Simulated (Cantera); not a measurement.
# Equilibrium for titanium nitride, carbide and oxide coatings: Ti(NMe2)4 + H2

Feed: 1 mol Ti(NMe2)4, 15 mol H2, equilibrated at 1050 K and 34000 Pa.

Method: chemical equilibrium by Gibbs-energy minimisation in Cantera with the NASA 1993 tables (ideal gas, pure condensed phases). Candidate condensed phases: C, C6H6, C7H8, C8H18, Ti, TiC, TiN; 93 gas species. The feed counts by its element totals alone. TiN: taken at fixed stoichiometry. The numbers say what is thermodynamically allowed, not how fast it happens.

| Item | Result |
|---|---|
| x(H2) | 0.930 |
| x(N2) | 0.0535 |
| x(CH4) | 0.0168 |
| x(NH3) | 2.99e-5 |
| x(HCN) | 2.48e-6 |
| n(C(graphite)) | 7.53 mol |
| n(TiN(s)) | 1.00 mol |
| gas amount | 28.03 mol |
| log10 activity of Ti(α) (absent) | -10.98 |
